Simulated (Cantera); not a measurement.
Hydrogen reduction and annealing atmospheres: FeS + H₂ + H₂O

Input: 1 mol FeS, 17 mol H₂, a varied amount of H₂O, equilibrated at 11.0 Pa.

These are equilibrium values from Cantera (NASA tables, ideal gas, pure condensed phases), not measurements of a reactor. Candidate condensed phases: Fe, FeO, Fe(OH)₂, Fe(OH)₃, FeS, FeSO₄, FeS₂, Fe₂O₃, Fe₂(SO₄)₃, Fe₃O₄, H₂O, H₂SO₄, S; 22 gas species. Mutual solubility and eutectic melting of coexisting phases are not modelled. The tables' stoichiometric FeO is somewhat more stable than real wüstite, so its field is too wide. FeO, FeS: taken at fixed stoichiometry. The numbers say what is thermodynamically allowed, not how fast it happens.

Q: Map the stable condensed phases over T = 900, 925, 950, 975, 1000, 1025, 1050, 1075, 1100, 1125, 1150, 1175 K and n(H₂O) in mol = 0.74, 0.84, 0.96, 1.1, 1.2, 1.4, 1.6, 1.8, 2.1, 2.3, 2.7, 3.

A: 
```
T in K \ n(H₂O) in mol
         0.74 0.84 0.96  1.1  1.2  1.4  1.6  1.8  2.1  2.3  2.7    3
   1175     A    A    A    A    A    A    A    A    A    A    A    A
   1150     A    A    A    A    A    A    A    A    A    A    A    A
   1125     A    A    A    A    A    A    A    A    A    A    A    A
   1100     A    A    A    A    A    A    A    A    A    A    A    A
   1075     A    A    A    A    A    A    A    A    A    A    A    A
   1050     A    A    A    A    A    A    A    A    A    A    A    A
   1025     A    A    A    A    A    A    A    A    A    A    A    A
   1000     A    A    A    A    A    A    A    A    A    A    A    A
    975     A    A    A    A    A    A    A    A    A    A    A    B
    950     A    A    A    A    A    A    A    A    A    A    B    B
    925     A    A    A    A    A    A    A    A    A    A    B    B
    900     A    A    A    A    A    A    A    A    A    C    B    B
```
A: Fe + FeS; B: FeO + FeS; C: Fe + FeO + FeS.
